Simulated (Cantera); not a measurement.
Source: NASA polynomial tables (part measured, part estimated), evaluated in Cantera. Values are per mole of reaction as written; species without (g) are pure solids or liquids, kept so even where they would boil at 1 bar. VN, VO: taken at fixed stoichiometry.

3 V + N2O(g) → VO + 2 VN, with ΔH° = -947.7 kJ and ΔS° = -193.1 J/K at 300 K.

Task: How far is the shortcut ΔG° ≈ ΔH°(300 K) − T·ΔS°(300 K) from the full temperature-dependent value at 500, 650, 800, 950, 1100, 1250, 1400, 1550, 1700 K?

Result: 
```tsv
T (K)	shortcut (kJ)	full (kJ)	difference (kJ)	difference in log10 K
500	-851.1	-851.8	0.7	-0.07
650	-822.1	-824.2	2.1	-0.16
800	-793.2	-797.3	4.1	-0.27
950	-764.2	-771.0	6.8	-0.38
1100	-735.2	-745.2	10.0	-0.48
1250	-706.2	-720.0	13.7	-0.57
1400	-677.3	-695.1	17.8	-0.66
1550	-648.3	-670.6	22.3	-0.75
1700	-619.3	-646.4	27.1	-0.83
```
The shortcut ignores the heat-capacity change of the reaction.
